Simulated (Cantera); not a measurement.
What does this Cantera script print?

```python
import numpy as np
import cantera as ct

gas_names = """
    NF3 F2 NO2
""".split()
cond_names = """
    Li2O(s) Li2O(L) Li(cr) Li(L)
""".split()


def load(file, names, dense=False):
    # The tables refer to 1 bar. Condensed volumes are neglected.
    table = {s.name: s for s in ct.Species.list_from_file(file)}
    out = []
    for n in names:
        d = dict(table[n].input_data)
        d["thermo"] = dict(d["thermo"], **{"reference-pressure": 1e5})
        if dense:
            d["equation-of-state"] = {"model": "constant-volume", "density": "1e6 g/cm^3"}
        out.append(ct.Species.from_dict(d))
    return out


species = {s.name: s for s in load("nasa_gas.yaml", gas_names) + load("nasa_condensed.yaml", cond_names)}
# Each term lists the table entries of one substance; the one whose range holds T is used.
reactions = {
    '2 NF3(g) + 4 Li2O = 3 F2(g) + 8 Li + 2 NO2(g)':
        [(-2, ['NF3']), (-4, ['Li2O(s)', 'Li2O(L)']), (3, ['F2']), (8, ['Li(cr)', 'Li(L)']), (2, ['NO2'])],
}


def pick(names, T):
    return next(species[n] for n in names if species[n].thermo.min_temp <= T <= species[n].thermo.max_temp)


results = []
for label, terms in reactions.items():
    print(label)
    print("     T/K   dH/kJ  dS/(J/K)   dG/kJ   log10 K")
    for T in [300, 1073, 1148, 1223, 1298, 1373, 1448]:
        used = [(nu, pick(names, T)) for nu, names in terms]
        dH = sum(nu * s.thermo.h(T) for nu, s in used) / 1e6
        dS = sum(nu * s.thermo.s(T) for nu, s in used) / 1e3
        dG = dH - T * dS / 1e3
        logK = -dG * 1e6 / (ct.gas_constant * T * np.log(10))
        results.append((label, T, dH, dS, dG, logK, [s.name for _, s in used]))
        print(f"{T:8g} {dH:8.1f} {dS:8.1f} {dG:8.1f} {logK:8.2f}")
```

Result:

```
2 NF3(g) + 4 Li2O = 3 F2(g) + 8 Li + 2 NO2(g)
     T/K   dH/kJ  dS/(J/K)   dG/kJ   log10 K
     300   2726.7    648.6   2532.1  -440.87
    1073   2736.8    695.4   1990.6   -96.90
    1148   2731.6    690.8   1938.6   -88.21
    1223   2726.0    686.0   1887.0   -80.59
    1298   2720.0    681.2   1835.7   -73.87
    1373   2713.6    676.5   1784.8   -67.90
    1448   2707.0    671.8   1734.3   -62.56
```

Source: NASA polynomial tables (part measured, part estimated), evaluated in Cantera. Condensed species are held in their standard states even where they would react or evaporate.
